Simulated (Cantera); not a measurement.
Cantera with NASA thermochemical tables; ideal gases at 1 bar, condensed phases pure. Values are per mole of reaction as written; species without (g) are pure solids or liquids, kept so even where they would boil at 1 bar. VN, VO: taken at fixed stoichiometry.

3 O2(g) + 4 VN ⇌ 2 N2O(g) + 4 VO

| T (K) | ΔH° (kJ) | ΔS° (J/K) | ΔG° (kJ) | log10 K |
|---|---|---|---|---|
| 1250 | (withheld) | (withheld) | (withheld) | (withheld) |
| 1400 | (withheld) | (withheld) | (withheld) | (withheld) |
| 1550 | (withheld) | (withheld) | (withheld) | (withheld) |
| 1700 | -648.9 | -118.6 | -447.4 | 13.75 |
| 1850 | (withheld) | (withheld) | (withheld) | (withheld) |

**Question.** Complete the blanks.

**Answer.** 
- 1250, ΔH° (kJ): -669.1
- 1250, ΔS° (J/K): -132.3
- 1250, ΔG° (kJ): -503.8
- 1250, log10 K: 21.05
- 1400, ΔH° (kJ): -662.9
- 1400, ΔS° (J/K): -127.6
- 1400, ΔG° (kJ): -484.3
- 1400, log10 K: 18.07
- 1550, ΔH° (kJ): -656.2
- 1550, ΔS° (J/K): -123.0
- 1550, ΔG° (kJ): -465.5
- 1550, log10 K: 15.69
- 1850, ΔH° (kJ): -641.2
- 1850, ΔS° (J/K): -114.2
- 1850, ΔG° (kJ): -429.9
- 1850, log10 K: 12.14
